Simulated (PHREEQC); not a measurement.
PHREEQC input (ion-association model, wateq4f.dat):

```
SOLUTION 1
  temp 50
  units mol/kgw
  pH 7 charge
  C(4) 0.067
  Na 0.126
  F 0.059
  Cl 0.0021
  Li 0.0021
END
```

Output (species under 1e-10 mol/kgw left out):

```
Initial solution 1.

-----------------------------Solution composition------------------------------

	Elements           Molality       Moles

	C(4)              6.700e-02   6.700e-02
	Cl                2.100e-03   2.100e-03
	F                 5.900e-02   5.900e-02
	Li                2.100e-03   2.100e-03
	Na                1.260e-01   1.260e-01

----------------------------Description of solution----------------------------

                                       pH  =   7.725      Charge balance
                                       pe  =   4.000
                        Activity of water  =   0.996
                 Ionic strength (mol/kgw)  =   1.229e-01
                       Mass of water (kg)  =   1.000e+00
                 Total alkalinity (eq/kg)  =   6.700e-02
                       Total CO2 (mol/kg)  =   6.700e-02
                       Temperature (°C)  =  50.00
                  Electrical balance (eq)  =   3.632e-15
 Percent error, 100*(Cat-|An|)/(Cat+|An|)  =   0.00
                               Iterations  =   6
                                  Total H  = 1.110761e+02
                                  Total O  = 5.570555e+01

----------------------------Distribution of species----------------------------

                                               Log       Log       Log    mole V
   Species          Molality    Activity  Molality  Activity     Gamma  cm³/mol

   OH-             3.810e-06   2.804e-06    -5.419    -5.552    -0.133     (0)
   H+              2.326e-08   1.885e-08    -7.633    -7.725    -0.091      0.00
   H2O             5.551e+01   9.957e-01     1.744    -0.002     0.000     18.23
C(4)          6.700e-02
   HCO3-           6.130e-02   4.704e-02    -1.213    -1.328    -0.115     (0)
   NaHCO3          2.355e-03   2.422e-03    -2.628    -2.616     0.012     (0)
   CO2             1.671e-03   1.719e-03    -2.777    -2.765     0.012     (0)
   NaCO3-          1.188e-03   9.118e-04    -2.925    -3.040    -0.115     (0)
   CO3-2           4.818e-04   1.671e-04    -3.317    -3.777    -0.460     (0)
Cl            2.100e-03
   Cl-             2.100e-03   1.552e-03    -2.678    -2.809    -0.131     (0)
F             5.900e-02
   F-              5.685e-02   4.185e-02    -1.245    -1.378    -0.133     (0)
   NaF             2.144e-03   2.205e-03    -2.669    -2.657     0.012     (0)
   HF              1.843e-06   1.895e-06    -5.735    -5.722     0.012     (0)
   HF2-            4.674e-07   3.440e-07    -6.330    -6.463    -0.133     (0)
Li            2.100e-03
   Li+             2.100e-03   1.629e-03    -2.678    -2.788    -0.110     (0)
Na            1.260e-01
   Na+             1.203e-01   9.157e-02    -0.920    -1.038    -0.119     (0)
   NaHCO3          2.355e-03   2.422e-03    -2.628    -2.616     0.012     (0)
   NaF             2.144e-03   2.205e-03    -2.669    -2.657     0.012     (0)
   NaCO3-          1.188e-03   9.118e-04    -2.925    -3.040    -0.115     (0)

------------------------------Saturation indices-------------------------------

  Phase               SI** log IAP   log K(323 K,   1 atm)

  CO2(g)           -1.05     -2.76   -1.71  CO2
  H2(g)           -23.45    -26.70   -3.25  H2
  H2O(g)           -0.92     -0.00    0.91  H2O
  Halite           -5.48     -3.85    1.63  NaCl
  Nahcolite        -2.03     -2.37   -0.34  NaHCO3
  Natron           -5.45     -5.87   -0.42  Na2CO3:10H2O
  O2(g)           -28.51    -31.54   -3.03  O2
  Thermonatrite    -5.82     -5.86   -0.03  Na2CO3:H2O
  Trona            -6.41     -8.22   -1.82  NaHCO3:Na2CO3:2H2O

**For a gas, SI = log10(fugacity). Fugacity = pressure * phi / 1 atm.
  For ideal gases, phi = 1.
```

No solid was allowed to form. At this temperature some constants are extrapolated from 25 °C, and those without enthalpy data are left unchanged. Rows of some solids may be left out of the saturation table. The pe isn't typed and stays at its default of 4, so the indices of metals, sulfur and redox gases mean little. Solids whose constants lack an enthalpy keep their 25 °C log K in the table.
